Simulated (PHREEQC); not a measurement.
Make-up at 25 °C: 3.3 mol/kgw NaBr and 0.11 mol/kgw MgCl2. Closed to the air; pH follows from the charge balance.

Computed with PHREEQC (Pitzer model, pitzer.dat).

| quantity | before | after |
|---|---|---|
| MgOH+ (mol/kgw) | 4.51e-7 | 9.75e-9 |
| SI of Brucite (Mg(OH)2) | -6.19 | -6.42 |
| SI of Bischofite (MgCl2:6H2O) | -7.42 | -13.32 |

Which change was made?
(A) 0.4 mol/kgw NaCl added
(B) NaBr left out
(C) MgCl2 from 0.11 to 0.22 mol/kgw
(D) NaBr from 3.3 to 4.95 mol/kgw
(E) diluted 100-fold with water

E, diluted 100-fold with water

This is a speciation only: nothing precipitates in the calculation.
